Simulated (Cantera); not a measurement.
A closed system holds: 1 mol Ti(NMe₂)₄, 21 mol NH₃, at 0.0133 bar.

These are equilibrium values from Cantera (NASA tables, ideal gas, pure condensed phases), not measurements of a reactor. Candidate condensed phases: C, C₆H₆, C₇H₈, C₈H₁₈, Ti, TiC, TiN; 93 gas species. The feed counts by its element totals alone. TiN, TiC: taken at fixed stoichiometry. Condensed phases not in the tables: solid solutions among these carbides, nitrides and lower oxides. Rates play no part.

x: gas mole fraction; n: condensed amount in mol.

| T (K) | x H₂ | x N₂ | x H | x HCN | x CH₄ | x C₂H₂ (acetylene) | x HNC | n C(graphite) | n TiN(s) | n TiC(s) |
|---|---|---|---|---|---|---|---|---|---|---|
| 1050 | 0.783 | 0.216 | 6.22e-8 | 4.58e-6 | 0.000468 | 3.24e-9 | 9.58e-9 | 7.97 | 1.00 | 0 |
| 1125 | 0.783 | 0.216 | 3.41e-7 | 1.26e-5 | 0.000236 | 1.80e-8 | 4.20e-8 | 7.99 | 1.00 | 0 |
| 1200 | 0.784 | 0.216 | [?] | [?] | [?] | [?] | [?] | 7.99 | 1.00 | 0 |
| 1275 | 0.784 | 0.216 | 5.65e-6 | 6.70e-5 | 7.59e-5 | 3.01e-7 | 4.79e-7 | 7.99 | 1.00 | 0 |
| 1350 | 0.784 | 0.216 | 1.83e-5 | 0.000134 | 4.72e-5 | 9.71e-7 | 1.32e-6 | 7.99 | 1.00 | 0 |
| 1425 | 0.784 | 0.216 | 5.23e-5 | 0.000249 | 3.08e-5 | 2.76e-6 | 3.26e-6 | 7.98 | 1.00 | 0 |
| 1500 | 0.776 | 0.223 | 0.000134 | 0.000440 | 2.07e-5 | 7.01e-6 | 7.42e-6 | 6.97 | 0 | 1.00 |
| 1575 | 0.776 | 0.223 | 0.000317 | 0.000727 | 1.46e-5 | 1.64e-5 | 1.55e-5 | 6.96 | 0 | 1.00 |
| 1650 | 0.776 | 0.223 | 0.000693 | 0.00115 | 1.07e-5 | 3.54e-5 | 3.01e-5 | 6.93 | 0 | 1.00 |
| 1725 | 0.775 | 0.222 | [?] | [?] | [?] | [?] | [?] | 6.89 | 0 | 1.00 |
| 1800 | 0.773 | 0.222 | 0.00273 | 0.00254 | 6.13e-6 | 0.000136 | 9.64e-5 | 6.84 | 0 | 1.00 |
| 1875 | 0.770 | 0.221 | 0.00498 | 0.00360 | 4.79e-6 | 0.000244 | 0.000160 | 6.76 | 0 | 1.00 |
| 1950 | 0.766 | 0.220 | 0.00869 | 0.00494 | 3.81e-6 | 0.000419 | 0.000256 | 6.66 | 0 | 1.000 |

Problem. Fill in the missing entries.

Solution. 
- 1200, x H: 1.51e-6
- 1200, x HCN: 3.07e-5
- 1200, x CH₄: 0.000129
- 1200, x C₂H₂ (acetylene): 8.05e-8
- 1200, x HNC: 1.53e-7
- 1725, x H: 0.00142
- 1725, x HCN: 0.00174
- 1725, x CH₄: 7.99e-6
- 1725, x C₂H₂ (acetylene): 7.14e-5
- 1725, x HNC: 5.53e-5
